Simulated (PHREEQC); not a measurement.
Model water analysis in mmol/kgw, 25 °C, pH 7.69: Na 100; K 21.4; Ca 1.73; Mg 4.9; Cl 101; S(6) 15.4; Alkalinity (meq/kgw) 0.0341; Ba 0.02; B 0.0434; Si 0.393.

Valence states are taken as typed.

Model: Pitzer model, pitzer.dat, run in PHREEQC.

This is a speciation only: nothing precipitates in the calculation.

Estimate the specific conductance.

specific conductance 13600 µS/cm.

In which forms is B present?

B(OH)3 96 %, B(OH)4- 3.9 % of the B.

Saturation is exceeded, for instance for Barite; the values hold only as long as no solid forms. Complexes and solids missing from the database can't appear.
